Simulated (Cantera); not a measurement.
Cantera with NASA thermochemical tables; ideal gases at 1 bar, condensed phases pure. Values are per mole of reaction as written; species without (g) are pure solids or liquids, kept so even where they would boil at 1 bar. TiC: taken at fixed stoichiometry.

Question: Between 1098 and 2898 K, where is each reaction favourable under standard conditions?
- 8 Cl(g) + CH3Cl(g) + 2 TiC ⇌ 2 Ti + 3 CHCl3(g)
- 3 TiC + 3 CCl4(g) + 3 C2H4(g) ⇌ 3 TiCl4(g) + 2 C6H6(g)

Answer: 
- 8 Cl(g) + CH3Cl(g) + 2 TiC ⇌ 2 Ti + 3 CHCl3(g): ΔG° is -90 kJ at 1098 K and 1122 kJ at 2898 K; it changes sign between 1098 and 1298 K. ΔH° is -800 kJ and ΔS° -663 J/K at 2898 K.
- 3 TiC + 3 CCl4(g) + 3 C2H4(g) ⇌ 3 TiCl4(g) + 2 C6H6(g): ΔG° is -1362 kJ at 1098 K and -1197 kJ at 2898 K; it stays negative (K > 1). ΔH° is -1490 kJ and ΔS° -101 J/K at 2898 K.
